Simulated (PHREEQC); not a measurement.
PHREEQC input (ion-association model, wateq4f.dat):

```
SOLUTION 1
  temp 25
  units mol/kgw
  pH 7 charge
  Cl 0.075
  S(6) 0.098
  Cu(2) 0.02
  Fe(3) 0.052
END
```

Output (species under 1e-12 mol/kgw left out):

```
Initial solution 1.

-----------------------------Solution composition------------------------------

	Elements           Molality       Moles

	Cl                7.500e-02   7.500e-02
	Cu(2)             2.000e-02   2.000e-02
	Fe(3)             5.200e-02   5.200e-02
	S(6)              9.800e-02   9.800e-02

----------------------------Description of solution----------------------------

                                       pH  =   1.463      Charge balance
                                       pe  =   4.000
                        Activity of water  =   0.996
                 Ionic strength (mol/kgw)  =   1.885e-01
                       Mass of water (kg)  =   1.000e+00
                 Total alkalinity (eq/kg)  =  -1.790e-01
                       Temperature (°C)  =  25.00
                  Electrical balance (eq)  =   1.689e-13
 Percent error, 100*(Cat-|An|)/(Cat+|An|)  =   0.00
                               Iterations  =  16
                                  Total H  = 1.110880e+02
                                  Total O  = 5.589852e+01

----------------------------Distribution of species----------------------------

                                               Log       Log       Log    mole V
   Species          Molality    Activity  Molality  Activity     Gamma  cm³/mol

   H+              4.305e-02   3.443e-02    -1.366    -1.463    -0.097      0.00
   H2O             5.551e+01   9.961e-01     1.744    -0.002     0.000     18.07
Cl            7.500e-02
   Cl-             7.147e-02   5.119e-02    -1.146    -1.291    -0.145     (0)
   FeCl+2          2.193e-03   6.669e-04    -2.659    -3.176    -0.517     (0)
   CuCl+           8.961e-04   6.477e-04    -3.048    -3.189    -0.141     (0)
   FeCl2+          2.036e-04   1.525e-04    -3.691    -3.817    -0.126     (0)
   CuCl2           1.705e-05   1.781e-05    -4.768    -4.749     0.019     (0)
   FeCl3           7.476e-07   7.807e-07    -6.126    -6.107     0.019     (0)
   CuCl3-          4.475e-09   3.234e-09    -8.349    -8.490    -0.141     (0)
   CuCl4-2         2.729e-12   8.299e-13   -11.564   -12.081    -0.517     (0)
Cu(2)         2.000e-02
   Cu+2            1.411e-02   4.700e-03    -1.851    -2.328    -0.477     (0)
   CuSO4           4.980e-03   5.200e-03    -2.303    -2.284     0.019     (0)
   CuCl+           8.961e-04   6.477e-04    -3.048    -3.189    -0.141     (0)
   CuCl2           1.705e-05   1.781e-05    -4.768    -4.749     0.019     (0)
   CuCl3-          4.475e-09   3.234e-09    -8.349    -8.490    -0.141     (0)
   CuOH+           1.881e-09   1.360e-09    -8.726    -8.867    -0.141     (0)
   CuCl4-2         2.729e-12   8.299e-13   -11.564   -12.081    -0.517     (0)
   Cu2(OH)2+2      2.572e-12   8.091e-13   -11.590   -12.092    -0.502     (0)
Fe(3)         5.200e-02
   FeSO4+          3.451e-02   2.563e-02    -1.462    -1.591    -0.129     (0)
   FeHSO4+2        7.511e-03   2.363e-03    -2.124    -2.627    -0.502     (0)
   Fe(SO4)2-       4.057e-03   3.038e-03    -2.392    -2.517    -0.126     (0)
   Fe+3            3.218e-03   4.314e-04    -2.492    -3.365    -0.873     (0)
   FeCl+2          2.193e-03   6.669e-04    -2.659    -3.176    -0.517     (0)
   FeOH+2          2.650e-04   8.057e-05    -3.577    -4.094    -0.517     (0)
   FeCl2+          2.036e-04   1.525e-04    -3.691    -3.817    -0.126     (0)
   Fe2(OH)2+4      1.784e-05   1.747e-07    -4.749    -6.758    -2.009     (0)
   Fe(OH)2+        1.029e-06   7.718e-07    -5.987    -6.112    -0.125     (0)
   FeCl3           7.476e-07   7.807e-07    -6.126    -6.107     0.019     (0)
   Fe3(OH)4+5      3.880e-08   2.818e-11    -7.411   -10.550    -3.139     (0)
   Fe(OH)3         2.754e-12   2.877e-12   -11.560   -11.541     0.019     (0)
S(6)          9.800e-02
   FeSO4+          3.451e-02   2.563e-02    -1.462    -1.591    -0.129     (0)
   HSO4-           2.475e-02   1.814e-02    -1.606    -1.741    -0.135     (0)
   SO4-2           1.813e-02   5.419e-03    -1.742    -2.266    -0.525     (0)
   FeHSO4+2        7.511e-03   2.363e-03    -2.124    -2.627    -0.502     (0)
   CuSO4           4.980e-03   5.200e-03    -2.303    -2.284     0.019     (0)
   Fe(SO4)2-       4.057e-03   3.038e-03    -2.392    -2.517    -0.126     (0)

------------------------------Saturation indices-------------------------------

  Phase               SI** log IAP   log K(298 K,   1 atm)

  Antlerite       -11.69     -3.40    8.29  Cu3(OH)4SO4
  Atacamite        -8.90     -1.56    7.34  Cu2(OH)3Cl
  Brochantite     -18.15     -2.81   15.34  Cu4(OH)6SO4
  Chalcanthite     -1.96     -4.60   -2.64  CuSO4:5H2O
  Cu(OH)2          -8.05      0.59    8.64  Cu(OH)2
  CuOCuSO4        -15.53     -4.00   11.53  CuO:CuSO4
  CuSO4            -7.60     -4.59    3.01  CuSO4
  Fe(OH)2.7Cl.3     3.23      0.19   -3.04  Fe(OH)2.7Cl0.3
  Fe(OH)3(a)       -3.87      1.02    4.89  Fe(OH)3
  Goethite          2.02      1.02   -1.00  FeOOH
  H2(g)           -10.93    -14.08   -3.15  H2
  H2O(g)           -1.51     -0.00    1.51  H2O
  Hematite          6.05      2.04   -4.01  Fe2O3
  JarositeH        -1.93     -7.32   -5.39  (H3O)Fe3(SO4)2(OH)6
  Langite         -19.60     -2.81   16.79  Cu4(OH)6SO4:H2O
  Maghemite        -4.34      2.04    6.39  Fe2O3
  Melanothallite   -8.64     -4.91    3.73  CuCl2
  O2(g)           -61.34    -64.23   -2.89  O2
  Tenorite         -7.02      0.60    7.62  CuO

**For a gas, SI = log10(fugacity). Fugacity = pressure * phi / 1 atm.
  For ideal gases, phi = 1.
```

Precipitation was switched off in this run. The solution is supersaturated, for example in Hematite (slow to form), Goethite (slow to form), so a real one may precipitate; this is no full list. Species that the database lacks are ignored. Rows of some solids may be left out of the saturation table. The pe isn't typed and stays at its default of 4, so the indices of metals, sulfur and redox gases mean little.
